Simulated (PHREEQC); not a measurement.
A made-up water analysis in mmol/kgw, 20 °C, pH 6.69, pe 8.8:

| constituent | mmol/kgw |
|---|---|
| Na | 0.221 |
| K | 0.0203 |
| Ca | 0.126 |
| Mg | 0.00486 |
| Cl | 0.169 |
| S(6) | 0.129 |
| Alkalinity (meq/kgw) | 0.0743 |
| O(0) (counted as O atoms) | 0.000969 |
| Sr | 0.00301 |
| Br | 0.000257 |
| Pb | 6.27e-05 |
| Li | 0.0153 |

Valence states are taken as typed.

Computed with PHREEQC (ion-association model, phreeqc.dat).

```
quantity                  before    after
-----------------------  -------  -------
CaSO4 (mol/kgw)          2.10e-6  2.50e-5
NaSO4- (mol/kgw)         1.20e-7  1.65e-6
MgSO4 (mol/kgw)          9.69e-8  1.15e-6
CaHCO3+ (mol/kgw)        9.53e-8  1.31e-6
SI of Pb(OH)2 (Pb(OH)2)    -2.36    -2.00
SI of Celestite (SrSO4)    -2.90    -1.83
```

Q: What was changed between the two runs?
A) Li from 0.0153 to 0.00765 mmol/kgw
B) pH from 6.69 to 7.19 at the same alkalinity
C) Br from 0.000257 to 0.000129 mmol/kgw
D) all concentrations times 4 at the same typed pH

A: D, all concentrations times 4 at the same typed pH

This is a speciation only: nothing precipitates in the calculation.
